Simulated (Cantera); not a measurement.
Reactions in the system Cl-Fe-O

Source: NASA polynomial tables (part measured, part estimated), evaluated in Cantera. Values are per mole of reaction as written; species without (g) are pure solids or liquids, kept so even where they would boil at 1 bar.

3 Fe3O4 + Fe2Cl6(g) ⇌ 3 FeCl2 + 4 Fe2O3

| T (K) | ΔH° (kJ) | ΔS° (J/K) | ΔG° (kJ) | log10 K | condensed phases |
|---|---|---|---|---|---|
| 773 | -313.1 | -266.1 | -107.4 | 7.26 | Fe3O4(s), FeCl2(s), Fe2O3(s) |
| 873 | -311.1 | -263.7 | -80.9 | 4.84 | Fe3O4(s), FeCl2(s), Fe2O3(s) |
| 973 | -174.3 | -119.6 | -58.0 | 3.11 | Fe3O4(s), FeCl2(l), Fe2O3(s) |
| 1073 | -162.3 | -107.8 | -46.6 | 2.27 | Fe3O4(s), FeCl2(l), Fe2O3(s) |
| 1173 | -151.8 | -98.4 | -36.3 | 1.62 | Fe3O4(s), FeCl2(l), Fe2O3(s) |

4 Fe2O3 + FeCl2 ⇌ 2 Cl(g) + 3 Fe3O4

| T (K) | ΔH° (kJ) | ΔS° (J/K) | ΔG° (kJ) | log10 K | condensed phases |
|---|---|---|---|---|---|
| 773 | 540.5 | 322.8 | 291.0 | -19.66 | Fe2O3(s), FeCl2(s), Fe3O4(s) |
| 873 | 542.0 | 324.6 | 258.6 | -15.47 | Fe2O3(s), FeCl2(s), Fe3O4(s) |
| 973 | 495.5 | 275.6 | 227.3 | -12.20 | Fe2O3(s), FeCl2(l), Fe3O4(s) |
| 1073 | 490.1 | 270.4 | 200.0 | -9.74 | Fe2O3(s), FeCl2(l), Fe3O4(s) |
| 1173 | 486.2 | 266.9 | 173.1 | -7.71 | Fe2O3(s), FeCl2(l), Fe3O4(s) |
